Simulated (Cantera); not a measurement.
## Reactions in the system N-O-V

Cantera with NASA thermochemical tables; ideal gases at 1 bar, condensed phases pure. Values are per mole of reaction as written; species without (g) are pure solids or liquids, kept so even where they would boil at 1 bar. VN, VO: taken at fixed stoichiometry.

3 V2O4 + 4 VN ⇌ 10 VO + 2 N2O(g)

```csv
T (K),ΔH° (kJ),ΔS° (J/K),ΔG° (kJ),log10 K
300,995.6,371.2,884.3,-153.96
575,969.5,295.2,799.8,-72.65
725,968.9,294.2,755.6,-54.44
875,969.6,295.0,711.4,-42.47
1025,971.9,297.5,667.0,-33.99
1175,975.6,300.8,622.1,-27.66
1325,980.8,305.0,576.7,-22.74
1475,987.5,309.7,530.6,-18.79
```

2 NO(g) + 7 V2O4 ⇌ 2 VN + 6 V2O5

```tsv
T (K)	ΔH° (kJ)	ΔS° (J/K)	ΔG° (kJ)	log10 K	condensed phases
300	69.8	-288.2	156.3	-27.21	V2O4(s), VN(s), V2O5(s)
575	4.9	-478.8	280.2	-25.45	V2O4(s), VN(s), V2O5(s)
725	5.9	-477.2	351.9	-25.35	V2O4(s), VN(s), V2O5(s)
875	7.7	-475.0	423.3	-25.27	V2O4(s), VN(s), V2O5(s)
1025	400.9	-58.2	460.6	-23.47	V2O4(s), VN(s), V2O5(l)
1175	407.6	-52.1	468.8	-20.84	V2O4(s), VN(s), V2O5(l)
1325	411.1	-49.2	476.3	-18.78	V2O4(s), VN(s), V2O5(l)
1475	411.8	-48.7	483.7	-17.13	V2O4(s), VN(s), V2O5(l)
```
